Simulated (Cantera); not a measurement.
Mixture: C₂H₄ : O₂ : N₂ = 1 : 2.5 : 14 (molar parts), equivalence ratio 1.2, at 1000000 Pa, adiabatic and at constant pressure. Ignition delay is the time to a rise of 400 K.

Cantera simulation using GRI-Mech 3.0 (53 species, 325 reactions); the numbers are that mechanism's predictions, not measurements. GRI-Mech 3.0 was tuned for natural gas; its chemistry of ethylene as a main component is partial and can be far from experiment.

Task: What does this change do: C2H4 1 to 0.64 parts?

Result: 
| quantity | before | after |
|---|---|---|
| delay at 1173 K | 2.26 ms | 2.30 ms |
| delay at 1323 K | 67.6 µs | 71.7 µs |
| delay at 1473 K | 7.96 µs | 9.22 µs |
| delay at 1623 K | 3.29 µs | 3.90 µs |
| delay at 1773 K | 1.90 µs | 2.24 µs |
| apparent activation energy between 1623 and 1773 K | 87 kJ/mol | 88 kJ/mol |

Task: What does this change do: O2 2.5 to 3.5 parts?

Result: 
```csv
quantity,before,after
delay at 1173 K,2.26 ms,1.93 ms
delay at 1323 K,67.6 µs,63.0 µs
delay at 1473 K,7.96 µs,7.48 µs
delay at 1623 K,3.29 µs,3.01 µs
delay at 1773 K,1.90 µs,1.71 µs
apparent activation energy between 1623 and 1773 K,87 kJ/mol,91 kJ/mol
```

Task: What does this change do: pressure from 1000000 Pa to 500000 Pa?

Result: 
```json
[
 {"quantity": "delay at 1173 K", "before": "2.26 ms", "after": "1.88 ms"},
 {"quantity": "delay at 1323 K", "before": "67.6 µs", "after": "55.1 µs"},
 {"quantity": "delay at 1473 K", "before": "7.96 µs", "after": "11.8 µs"},
 {"quantity": "delay at 1623 K", "before": "3.29 µs", "after": "5.76 µs"},
 {"quantity": "delay at 1773 K", "before": "1.90 µs", "after": "3.52 µs"},
 {"quantity": "apparent activation energy between 1623 and 1773 K", "before": "87 kJ/mol", "after": "78 kJ/mol"}
]
```
